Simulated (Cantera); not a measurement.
Cantera with NASA thermochemical tables; ideal gases at 1 bar, condensed phases pure. Values are per mole of reaction as written; species without (g) are pure solids or liquids, kept so even where they would boil at 1 bar.

4 Ca + SF6(g) → 3 CaF2 + CaS

| T (K) | ΔH° (kJ) | ΔS° (J/K) | ΔG° (kJ) | log10 K |
|---|---|---|---|---|
| 548 | -2919.4 | -171.8 | -2825.2 | 269.29 |
| 648 | -2916.5 | -167.0 | -2808.3 | 226.37 |
| 748 | -2917.5 | -168.3 | -2791.6 | 194.94 |
| 848 | (withheld) | (withheld) | (withheld) | (withheld) |
| 948 | (withheld) | (withheld) | (withheld) | (withheld) |

### Question
Fill in the missing entries.

### Answer

- 848, ΔH° (kJ): -2913.6
- 848, ΔS° (J/K): -163.4
- 848, ΔG° (kJ): -2775.1
- 848, log10 K: 170.93
- 948, ΔH° (kJ): -2909.2
- 948, ΔS° (J/K): -158.5
- 948, ΔG° (kJ): -2759.0
- 948, log10 K: 152.02
